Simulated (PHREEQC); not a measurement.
PHREEQC input (ion-association model, phreeqc.dat):

```
SOLUTION 1
  temp 25
  units mmol/kgw
  pH 7 charge
  F 39.8
  K 32
END
```

Output:

```
Initial solution 1.

-----------------------------Solution composition------------------------------

	Elements           Molality       Moles

	F                 3.980e-02   3.980e-02
	K                 3.200e-02   3.200e-02

----------------------------Description of solution----------------------------

                                       pH  =   3.762      Charge balance
                                       pe  =   4.000
    Specific Conductance (µS/cm,  25°C)  = 3690
                        Density (g/cm³)  =   0.99870
                               Volume (L)  =   1.00332
                        Activity of water  =   0.999
                 Ionic strength (mol/kgw)  =   3.220e-02
                       Mass of water (kg)  =   1.000e+00
                 Total alkalinity (eq/kg)  =  -7.800e-03
                       Temperature (°C)  =  25.00
                  Electrical balance (eq)  =  -4.081e-14
 Percent error, 100*(Cat-|An|)/(Cat+|An|)  =  -0.00
                               Iterations  =   8
                                  Total H  = 1.110202e+02
                                  Total O  = 5.550622e+01

----------------------------Distribution of species----------------------------

                                               Log       Log       Log    mole V
   Species          Molality    Activity  Molality  Activity     Gamma  cm³/mol

   H+              1.985e-04   1.730e-04    -3.702    -3.762    -0.060      0.00
   OH-             6.961e-11   5.845e-11   -10.157   -10.233    -0.076     -3.93
   H2O             5.551e+01   9.988e-01     1.744    -0.001     0.000     18.07
F             3.980e-02
   F-              3.138e-02   2.635e-02    -1.503    -1.579    -0.076     -1.18
   HF              6.785e-03   6.835e-03    -2.168    -2.165     0.003     12.50
   HF2-            8.170e-04   6.911e-04    -3.088    -3.160    -0.073     22.20
H(0)          4.204e-19
   H2              2.102e-19   2.118e-19   -18.677   -18.674     0.003     28.61
K             3.200e-02
   K+              3.200e-02   2.690e-02    -1.495    -1.570    -0.075      9.13
O(0)          0.000e+00
   O2              0.000e+00   0.000e+00   -55.036   -55.033     0.003     30.40

------------------------------Saturation indices-------------------------------

  Phase               SI** log IAP   log K(298 K,   1 atm)

  H2(g)           -15.57    -18.67   -3.10  H2
  H2O(g)           -1.50     -0.00    1.50  H2O
  O2(g)           -52.14    -55.03   -2.89  O2

**For a gas, SI = log10(fugacity). Fugacity = pressure * phi / 1 atm.
  For ideal gases, phi = 1.
```

No solid was allowed to form. Rows of some solids may be left out of the saturation table. The pe isn't typed and stays at its default of 4, so the indices of metals, sulfur and redox gases mean little.
